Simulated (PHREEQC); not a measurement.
PHREEQC input (ion-association model, wateq4f.dat):

```
SOLUTION 1
  temp 25
  units mmol/kgw
  pH 7 charge
  Cl 19.7
  Na 5.3
  Ca 7.2
END
```

Output (species under 1e-08 mol/kgw left out):

```
Initial solution 1.

-----------------------------Solution composition------------------------------

	Elements           Molality       Moles

	Ca                7.200e-03   7.200e-03
	Cl                1.970e-02   1.970e-02
	Na                5.300e-03   5.300e-03

----------------------------Description of solution----------------------------

                                       pH  =   6.979      Charge balance
                                       pe  =   4.000
                        Activity of water  =   0.999
                 Ionic strength (mol/kgw)  =   2.690e-02
                       Mass of water (kg)  =   1.000e+00
                 Total alkalinity (eq/kg)  =   1.146e-19
                       Temperature (°C)  =  25.00
                  Electrical balance (eq)  =  -3.499e-19
 Percent error, 100*(Cat-|An|)/(Cat+|An|)  =  -0.00
                               Iterations  =   4
                                  Total H  = 1.110124e+02
                                  Total O  = 5.550622e+01

----------------------------Distribution of species----------------------------

                                               Log       Log       Log    mole V
   Species          Molality    Activity  Molality  Activity     Gamma  cm³/mol

   H+              1.194e-07   1.049e-07    -6.923    -6.979    -0.056      0.00
   OH-             1.122e-07   9.539e-08    -6.950    -7.021    -0.070     (0)
   H2O             5.551e+01   9.995e-01     1.744    -0.000     0.000     18.07
Ca            7.200e-03
   Ca+2            7.200e-03   3.964e-03    -2.143    -2.402    -0.259     (0)
Cl            1.970e-02
   Cl-             1.970e-02   1.677e-02    -1.706    -1.776    -0.070     (0)
Na            5.300e-03
   Na+             5.300e-03   4.544e-03    -2.276    -2.343    -0.067     (0)

------------------------------Saturation indices-------------------------------

  Phase               SI** log IAP   log K(298 K,   1 atm)

  H2(g)           -21.96    -25.11   -3.15  H2
  H2O(g)           -1.51     -0.00    1.51  H2O
  Halite           -5.70     -4.12    1.58  NaCl
  O2(g)           -39.27    -42.16   -2.89  O2
  Portlandite     -11.24     11.56   22.80  Ca(OH)2

**For a gas, SI = log10(fugacity). Fugacity = pressure * phi / 1 atm.
  For ideal gases, phi = 1.
```

This is a speciation only: nothing precipitates in the calculation. Rows of some solids may be left out of the saturation table. The pe isn't typed and stays at its default of 4, so the indices of metals, sulfur and redox gases mean little.
